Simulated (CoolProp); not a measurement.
The fluid at 298.15 K and 1.03 MPa (stagnation) flows isentropically through a choked orifice. The same conditions are run with several fluids, on thermodynamics alone (safety and materials aside).

Model: reference Helmholtz-energy equation of state of each fluid (R1123: Akasaka 2020; CH3F (R41): Lemmon 2006; ethane: Bücker 2006; ethylene: Smukala 2000; hydrogen sulfide: Lemmon 2006), in CoolProp.

| fluid | throat to inlet pressure ratio | mass flux (kg/(m² s)) | throat temperature (K) |
|---|---|---|---|
| R1123 | 0.586 | 3950 | 276.3 |
| CH3F (R41) | 0.549 | 2650 | 259.4 |
| ethane | 0.569 | 2400 | 269.8 |
| ethylene | 0.554 | 2340 | 263.2 |
| hydrogen sulfide | 0.544 | 2670 | 255.7 |
